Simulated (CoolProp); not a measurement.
The fluid at 298.15 K and 0.0674 MPa flows at 6.8 m/s in a round tube of 50 mm bore and 15 µm roughness, fully developed (64/Re and Nu = 3.66 if laminar; Colebrook and Gnielinski if turbulent). The same conditions are run with several fluids, on thermodynamics alone (safety and materials aside).

Computed with CoolProp (reference Helmholtz-energy equation of state of each fluid (R245fa: Akasaka 2015; R236FA: Pan 2012; oxygen: Schmidt 1985; R1234yf: Lemmon 2022; c-C4F8 (RC318): Platzer 1990)). The equations of Platzer and Polt are older, rougher fits.

### Question
Rank R245fa, R236FA, oxygen, R1234yf, c-C4F8 (RC318) by Reynolds number, highest first.

### Answer
c-C4F8 (RC318) (166000), R236FA (131000), R245fa (107000), R1234yf (86400), oxygen (14400)

```
fluid           Darcy friction factor  pressure drop (Pa/m)  heat-transfer coefficient (W/(m² K))  mass flow (kg/h)
--------------  ---------------------  --------------------  ------------------------------------  ----------------
R245fa                         0.0193                  33.3                                  62.6               180
R236FA                         0.0187                  36.5                                  63.0               203
oxygen                         0.0286                  11.5                                  21.3              41.8
R1234yf                        0.0199                  29.0                                  51.8               151
c-C4F8 (RC318)                 0.0181                  46.5                                  75.3               267
```

Transport values come from each fluid's own correlations; those of R245fa, R236FA, R1234yf, c-C4F8 (RC318) are estimates that may be off by 10 % or more.
